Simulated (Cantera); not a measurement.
A perfectly stirred reactor is fed with C2H4 : O2 : N2 = 1 : 3 : 11.3 (molar parts), equivalence ratio 1.0, at 360000 Pa; it is adiabatic with a 450 K inlet, and is followed from long to short residence time, starting on the burning branch (τ in s: 0.49, 0.22, 0.1, 0.046, 0.021, 0.0096, 0.0044, 0.002, 0.00091, 0.00041, 0.00019, 8.6e-05).

Cantera simulation using GRI-Mech 3.0 (53 species, 325 reactions); the numbers are that mechanism's predictions, not measurements. GRI-Mech 3.0 was tuned for natural gas; its chemistry of ethylene as a main component is partial and can be far from experiment.

### Question
Predict: blow-out, bracketed by the residence times tried; x(C2H4) at τ = 0.490 s; x(O2) at τ = 0.490 s; x(O) at τ = 0.490 s; x(H2O) at τ = 0.490 s; x(CO2) at τ = 0.490 s; x(C2H4) at τ = 4.40 ms; x(O2) at τ = 4.40 ms; x(O) at τ = 4.40 ms; x(H2O) at τ = 4.40 ms; x(CO2) at τ = 4.40 ms.

### Answer
```
Quantity                                                                          Result
------------------------------------------------  --------------------------------------
blow-out, bracketed by the residence times tried  burning at 86.0 µs, the shortest tried
x(C2H4) at τ = 0.490 s                                                           5.62e-8
x(O2) at τ = 0.490 s                                                             0.00859
x(O) at τ = 0.490 s                                                             0.000639
x(H2O) at τ = 0.490 s                                                              0.122
x(CO2) at τ = 0.490 s                                                              0.109
x(C2H4) at τ = 4.40 ms                                                           5.09e-6
x(O2) at τ = 4.40 ms                                                              0.0115
x(O) at τ = 4.40 ms                                                             0.000979
x(H2O) at τ = 4.40 ms                                                              0.121
x(CO2) at τ = 4.40 ms                                                              0.105
```
